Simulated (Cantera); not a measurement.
What does this Cantera script print?

```python
import numpy as np
import cantera as ct

gas_names = [...]  # 87 gases of nasa_gas.yaml made of C, H, Si
cond_names = """
    C(gr) C6H6(L) C7H8(L) C8H18(L),n-octa Si(cr) Si(L) SiC(b)
""".split()


# ... load() reads the species with a 1 bar reference pressure and builds the phases ...
atoms = {
    'Si(CH3)4': {'Si': 1, 'C': 4, 'H': 12},
    'C2H4': {'C': 2, 'H': 4},
    'H2': {'H': 2},
}
top_T = {'C(gr)': 4500, 'SiC(b)': 3050}  # K; cautious upper limits of use, not melting points


# ... equilibrate(T, P, feed) seeds the gas with the atoms and calls Mixture.equilibrate('TP', solver="vcs", rtol=1e-11, max_steps=5000) ...
results = []
feed = {'Si(CH3)4': 1, 'C2H4': 0.033, 'H2': 2.3}  # mol
for P in [100, 200, 400, 790, 1600, 3200, 6300, 13000, 25000, 50000, 100000]:
    for T in [2048, 2098, 2148, 2198, 2248, 2298, 2348, 2398, 2448, 2498]:
        mix = equilibrate(T, P, feed)
        results.append((T, P, feed, dict(zip(mix.species_names, mix.species_moles))))

for T, P, feed, n in results:
    print(f"{T:7g} {P:10.4g}  " + (" + ".join(c for c in cond_names if n.get(c, 0) > 1e-12) or "gas only"))
```

Output:

```
   2048        100  C(gr) + SiC(b)
   2098        100  C(gr) + SiC(b)
   2148        100  C(gr) + SiC(b)
   2198        100  C(gr) + SiC(b)
   2248        100  C(gr) + SiC(b)
   2298        100  C(gr)
   2348        100  C(gr)
   2398        100  C(gr)
   2448        100  C(gr)
   2498        100  C(gr)
   2048        200  C(gr) + SiC(b)
   2098        200  C(gr) + SiC(b)
   2148        200  C(gr) + SiC(b)
   2198        200  C(gr) + SiC(b)
   2248        200  C(gr) + SiC(b)
   2298        200  C(gr) + SiC(b)
   2348        200  C(gr)
   2398        200  C(gr)
   2448        200  C(gr)
   2498        200  C(gr)
   2048        400  C(gr) + SiC(b)
   2098        400  C(gr) + SiC(b)
   2148        400  C(gr) + SiC(b)
   2198        400  C(gr) + SiC(b)
   2248        400  C(gr) + SiC(b)
   2298        400  C(gr) + SiC(b)
   2348        400  C(gr) + SiC(b)
   2398        400  C(gr)
   2448        400  C(gr)
   2498        400  C(gr)
   2048        790  C(gr) + SiC(b)
   2098        790  C(gr) + SiC(b)
   2148        790  C(gr) + SiC(b)
   2198        790  C(gr) + SiC(b)
   2248        790  C(gr) + SiC(b)
   2298        790  C(gr) + SiC(b)
   2348        790  C(gr) + SiC(b)
   2398        790  C(gr) + SiC(b)
   2448        790  C(gr)
   2498        790  C(gr)
   2048       1600  C(gr) + SiC(b)
   2098       1600  C(gr) + SiC(b)
   2148       1600  C(gr) + SiC(b)
   2198       1600  C(gr) + SiC(b)
   2248       1600  C(gr) + SiC(b)
   2298       1600  C(gr) + SiC(b)
   2348       1600  C(gr) + SiC(b)
   2398       1600  C(gr) + SiC(b)
   2448       1600  C(gr) + SiC(b)
   2498       1600  C(gr)
   2048       3200  C(gr) + SiC(b)
   2098       3200  C(gr) + SiC(b)
   2148       3200  C(gr) + SiC(b)
   2198       3200  C(gr) + SiC(b)
   2248       3200  C(gr) + SiC(b)
   2298       3200  C(gr) + SiC(b)
   2348       3200  C(gr) + SiC(b)
   2398       3200  C(gr) + SiC(b)
   2448       3200  C(gr) + SiC(b)
   2498       3200  C(gr) + SiC(b)
   2048       6300  C(gr) + SiC(b)
   2098       6300  C(gr) + SiC(b)
   2148       6300  C(gr) + SiC(b)
   2198       6300  C(gr) + SiC(b)
   2248       6300  C(gr) + SiC(b)
   2298       6300  C(gr) + SiC(b)
   2348       6300  C(gr) + SiC(b)
   2398       6300  C(gr) + SiC(b)
   2448       6300  C(gr) + SiC(b)
   2498       6300  C(gr) + SiC(b)
   2048    1.3e+04  C(gr) + SiC(b)
   2098    1.3e+04  C(gr) + SiC(b)
   2148    1.3e+04  C(gr) + SiC(b)
   2198    1.3e+04  C(gr) + SiC(b)
   2248    1.3e+04  C(gr) + SiC(b)
   2298    1.3e+04  C(gr) + SiC(b)
   2348    1.3e+04  C(gr) + SiC(b)
   2398    1.3e+04  C(gr) + SiC(b)
   2448    1.3e+04  C(gr) + SiC(b)
   2498    1.3e+04  C(gr) + SiC(b)
   2048    2.5e+04  C(gr) + SiC(b)
   2098    2.5e+04  C(gr) + SiC(b)
   2148    2.5e+04  C(gr) + SiC(b)
   2198    2.5e+04  C(gr) + SiC(b)
   2248    2.5e+04  C(gr) + SiC(b)
   2298    2.5e+04  C(gr) + SiC(b)
   2348    2.5e+04  C(gr) + SiC(b)
   2398    2.5e+04  C(gr) + SiC(b)
   2448    2.5e+04  C(gr) + SiC(b)
   2498    2.5e+04  C(gr) + SiC(b)
   2048      5e+04  C(gr) + SiC(b)
   2098      5e+04  C(gr) + SiC(b)
   2148      5e+04  C(gr) + SiC(b)
   2198      5e+04  C(gr) + SiC(b)
   2248      5e+04  C(gr) + SiC(b)
   2298      5e+04  C(gr) + SiC(b)
   2348      5e+04  C(gr) + SiC(b)
   2398      5e+04  C(gr) + SiC(b)
   2448      5e+04  C(gr) + SiC(b)
   2498      5e+04  C(gr) + SiC(b)
   2048      1e+05  C(gr) + SiC(b)
   2098      1e+05  C(gr) + SiC(b)
   2148      1e+05  C(gr) + SiC(b)
   2198      1e+05  C(gr) + SiC(b)
   2248      1e+05  C(gr) + SiC(b)
   2298      1e+05  C(gr) + SiC(b)
   2348      1e+05  C(gr) + SiC(b)
   2398      1e+05  C(gr) + SiC(b)
   2448      1e+05  C(gr) + SiC(b)
   2498      1e+05  C(gr) + SiC(b)
```

Equilibrium computed with Cantera from the NASA thermochemical tables; the gas is ideal and each condensed phase is pure.
